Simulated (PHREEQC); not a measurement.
Make-up at 63 °C: 0.21 mol SrBr2 and 0.0018 mol H2SO4 per kg of water. Closed to the air; pH follows from the charge balance.

The numbers come from PHREEQC with the ion-association model, wateq4f.dat.

```json
{
 "pH": "2.58",
 "ionic_strength": "0.631 mol/kgw",
 "activity_of_water": "0.989",
 "total_alkalinity": "-3.60 meq/kg"
}
```

```
species  molality  activity   log γ
-------  --------  --------  ------
Br-         0.420     0.305  -0.139
Sr+2        0.209    0.0466  -0.651
H+        0.00350   0.00260  -0.129
SrSO4     0.00113   0.00130   0.063
SO4-2    0.000574   9.64e-5  -0.774
HSO4-     9.85e-5   6.23e-5  -0.199
```

Precipitation was switched off in this run. Saturation is exceeded, for instance for Celestite; the values hold only as long as no solid forms. Away from 25 °C the constants follow the database's enthalpies or fits; those with neither stay at their 25 °C values.
